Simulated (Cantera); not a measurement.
Cantera run:

```python
import numpy as np
import cantera as ct

gas_names = """
    O2 H2O
""".split()
cond_names = """
    Cu(cr) CuO(s) CuO2H2(s) Cu2O(s)
""".split()


# ... load() reads the species with a 1 bar reference pressure and builds the phases ...
species = {s.name: s for s in load("nasa_gas.yaml", gas_names) + load("nasa_condensed.yaml", cond_names)}
T = 1075
g = {n: (s.thermo.h(T) - T * s.thermo.s(T)) / (ct.gas_constant * T * np.log(10)) for n, s in species.items()}
valid = cond_names  # the entries whose range holds T


def stable(la, lb):
    # potentials (over RT ln 10) of the two non-metals from log10 p(O2) and log10 p(H2O) in bar
    mu = {}
    mu["O"] = (g["O2"] + la) / 2
    mu["H"] = (g["H2O"] + lb - 1 * mu["O"]) / 2
    cost = {}
    for n in valid:
        c = species[n].composition
        cost[n] = (g[n] - sum(c.get(e, 0) * m for e, m in mu.items())) / c["Cu"]
    return min(cost, key=cost.get)


results = []
for lb in [0, -1.4, -2.8, -4.2, -5.7, -7.1, -8.5, -9.9, -11.3, -12.8, -14.2, -15.6, -17]:
    row = [stable(la, lb) for la in [-22, -20.3, -18.6, -16.9, -15.2, -13.5, -11.8, -10.2, -8.5, -6.8, -5.1, -3.4, -1.7, 0]]
    results.append(row)
    print(f"{lb:6.1f}  " + " ".join(f"{valid.index(n):x}" for n in row))
print("key: " + ", ".join(f"{i:x} {n}" for i, n in enumerate(valid)))
```

Result:

```
   0.0  0 0 0 0 0 0 0 0 3 3 3 3 1 1
  -1.4  0 0 0 0 0 0 0 0 3 3 3 3 1 1
  -2.8  0 0 0 0 0 0 0 0 3 3 3 3 1 1
  -4.2  0 0 0 0 0 0 0 0 3 3 3 3 1 1
  -5.7  0 0 0 0 0 0 0 0 3 3 3 3 1 1
  -7.1  0 0 0 0 0 0 0 0 3 3 3 3 1 1
  -8.5  0 0 0 0 0 0 0 0 3 3 3 3 1 1
  -9.9  0 0 0 0 0 0 0 0 3 3 3 3 1 1
 -11.3  0 0 0 0 0 0 0 0 3 3 3 3 1 1
 -12.8  0 0 0 0 0 0 0 0 3 3 3 3 1 1
 -14.2  0 0 0 0 0 0 0 0 3 3 3 3 1 1
 -15.6  0 0 0 0 0 0 0 0 3 3 3 3 1 1
 -17.0  0 0 0 0 0 0 0 0 3 3 3 3 1 1
key: 0 Cu(cr), 1 CuO(s), 2 CuO2H2(s), 3 Cu2O(s)
```

Source: NASA polynomial tables (part measured, part estimated), evaluated in Cantera. Part of the grid cannot be reached: there another gas would pass 10 bar, or a non-metal would condense.
